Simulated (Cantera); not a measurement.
A closed system holds: 1 mol CH2F2, 0.27 mol HCl, equilibrated at 72000 Pa.

These are equilibrium values from Cantera (NASA tables, ideal gas, pure condensed phases), not measurements of a reactor. Candidate condensed phases: C, C6H6, C7H8, C8H18; 118 gas species. Equilibrium is a limit: real reactors are often held back by kinetics, nucleation or transport. All values below are at 2573 K.

Base state: HF 0.867, HCl 0.0919, Cl 0.0251, H2 0.0108, H 0.00421, F 0.000848, C2H2 (acetylene) 0.000158, CF2 3.58e-5 (mole fractions); condensed: C(graphite).

Task: What changes in the equilibrium state with this change: CH2F2 replaced by CHF3?

Result: 
| species | before | after |
|---|---|---|
| HF | 0.867 | 0.562 |
| CF2 | 3.58e-5 | 0.156 |
| Cl | 0.0251 | 0.114 |
| CF4 | 4.94e-9 | 0.0932 |
| CF3 | 3.71e-8 | 0.0106 |
| H2 | 0.0108 | 1.05e-6 |
| F | 0.000848 | 0.0559 |
| HCl | 0.0919 | 0.00412 |
| CClF3 | <1e-9 | 0.000449 |
| C2F4 | <1e-9 | 2.25e-5 |
| C2H2 (acetylene) | 0.000158 | 1.53e-8 |
| C2F2 | 4.90e-9 | 2.13e-5 |
| C(graphite), mol | 0.999 | 0.412 |
The tables' values for C2F4 are old estimates; treat these amounts as uncertain. Gases not in the tables: C2F6 and larger saturated fluorocarbons.
